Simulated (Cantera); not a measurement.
**Si3N4 + O2 (nitride etching)**

Charge: 1 mol Si3N4, a varied amount of O2, equilibrated at 10.0 mbar.

Cantera equilibrium calculation (NASA polynomials, part measured and part estimated; ideal gas, pure solids and liquids). Candidate condensed phases: Si, SiO2, Si2N2O, Si3N4; 16 gas species. Mutual solubility and eutectic melting of coexisting phases are not modelled. The tables hold silica as quartz up to 1696 K and as liquid above; real silica turns to tridymite and cristobalite and melts near 1996 K. Equilibrium is a limit: real reactors are often held back by kinetics, nucleation or transport.

Stable condensed phases:

```
T in °C \ n(O2) in mol
         0.47 0.59 0.74 0.92  1.2  1.4  1.8  2.3  2.8  3.5  4.4  5.5  6.9
   1552     A    A    A    B    B    B    C    C    C    C    C    C    C
   1502     D    D    D    B    B    B    C    C    C    C    C    C    C
   1452     D    D    D    E    E    E    E    E    C    C    C    C    C
   1402     D    D    D    E    E    E    E    E    E    C    C    C    C
   1352     D    D    D    E    E    E    E    E    E    C    C    C    C
   1302     D    D    D    E    E    E    E    E    E    C    C    C    C
   1252     D    D    D    E    E    E    E    E    E    C    C    C    C
   1202     D    D    D    E    E    E    E    E    E    C    C    C    C
   1152     D    D    D    E    E    E    E    E    E    C    C    C    C
   1102     D    D    D    E    E    E    E    E    E    C    C    C    C
   1052     D    D    D    E    E    E    E    E    E    C    C    C    C
   1002     D    D    D    E    E    E    E    E    E    C    C    C    C
    952     D    D    D    E    E    E    E    E    E    C    C    C    C
    902     D    D    D    E    E    E    E    E    E    C    C    C    C
```

A: Si + Si2N2O; B: Si2N2O; C: SiO2; D: Si2N2O + Si3N4; E: SiO2 + Si2N2O.
